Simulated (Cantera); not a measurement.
A Cantera script and what it prints.

```python
import numpy as np
import cantera as ct

gas_names = """
    NO Li O3
""".split()
cond_names = """
    Li3N(s)
""".split()


# ... load() reads the species with a 1 bar reference pressure and builds the phases ...
species = {s.name: s for s in load("nasa_gas.yaml", gas_names) + load("nasa_condensed.yaml", cond_names)}
# Each term lists the table entries of one substance; the one whose range holds T is used.
reactions = {
    '3 NO(g) + 9 Li(g) = 3 Li3N + O3(g)':
        [(-3, ['NO']), (-9, ['Li']), (3, ['Li3N(s)']), (1, ['O3'])],
}


def pick(names, T):
    return next(species[n] for n in names if species[n].thermo.min_temp <= T <= species[n].thermo.max_temp)


results = []
for label, terms in reactions.items():
    print(label)
    print("     T/K   dH/kJ  dS/(J/K)   dG/kJ   log10 K")
    for T in [300, 425, 475, 525, 575, 625, 675, 725, 775, 825]:
        used = [(nu, pick(names, T)) for nu, names in terms]
        dH = sum(nu * s.thermo.h(T) for nu, s in used) / 1e6
        dS = sum(nu * s.thermo.s(T) for nu, s in used) / 1e3
        dG = dH - T * dS / 1e3
        logK = -dG * 1e6 / (ct.gas_constant * T * np.log(10))
        results.append((label, T, dH, dS, dG, logK, [s.name for _, s in used]))
        print(f"{T:8g} {dH:8.1f} {dS:8.1f} {dG:8.1f} {logK:8.2f}")
```

Result:

```
3 NO(g) + 9 Li(g) = 3 Li3N + O3(g)
     T/K   dH/kJ  dS/(J/K)   dG/kJ   log10 K
     300  -2059.3  -1454.4  -1623.0   282.59
     425  -2057.6  -1450.0  -1441.4   177.15
     475  -2055.4  -1445.1  -1369.0   150.54
     525  -2052.4  -1439.1  -1296.9   129.03
     575  -2048.6  -1432.2  -1225.1   111.29
     625  -2044.2  -1424.8  -1153.7    96.42
     675  -2039.0  -1416.9  -1082.6    83.78
     725  -2033.3  -1408.7  -1012.0    72.91
     775  -2026.8  -1400.1   -941.8    63.47
     825  -2019.7  -1391.2   -872.0    55.21
```

Cantera with NASA thermochemical tables; ideal gases at 1 bar, condensed phases pure. Condensed species are held in their standard states even where they would react or evaporate.
